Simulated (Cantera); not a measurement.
An adiabatic, constant-pressure homogeneous reactor starts with C2H4 : O2 : N2 = 1 : 1.58 : 5.94 (molar parts), at 1725 K and 34000 Pa.

Cantera simulation using GRI-Mech 3.0 (53 species, 325 reactions); the numbers are that mechanism's predictions, not measurements. GRI-Mech 3.0 was tuned for natural gas; its chemistry of ethylene as a main component is partial and can be far from experiment. Above 3000 K some thermodynamic fits are extrapolated.

One state of this run: T (K) = 1947; x C2H4 = 0.0574; x O2 = 0.131; x C2H6 = 2.00e-5; x H2O = 0.0263; x NO2 = 1.40e-9. x: mole fraction; the columns are a selection and need not sum to one.

Which value of t (s) does it belong to?
A. 0.00221
B. 3.30e-5
C. 8.12e-6
D. 0.000544

B, 3.30e-5
